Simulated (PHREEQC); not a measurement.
0.44 mol of Pyrite (FeS2) reacts with 1 kg of water holding 0.26 mmol/kgw Na2CO3 at 25 °C by the database's rate law, with log area -0.3 (m² per mol), exponents 0.67, 0.5 (O2) and -0.11 (H+). Oxygen alone is held at its pressure in air (log pO2 = -0.68). The system is closed to CO2. No other solid was allowed to form.

Base run: PHREEQC, ion-association model, phreeqc.dat. Each further column changes one thing. The table gives pH.

```csv
time (s),base,surface area ten times larger
125000,9.62,4.84
250000,8.12,3.83
375000,7.06,3.60
500000,6.70,3.47
750000,6.20,3.31
875000,5.96,3.26
1000000,5.68,3.21
1120000,5.29,3.17
1250000,4.84,3.14
1380000,4.54,3.11
1620000,4.24,3.05
1750000,4.15,3.03
1880000,4.07,3.01
2000000,4.01,2.99
```

In at least one series the solution becomes supersaturated in solids that the run did not let form, among them Hematite.
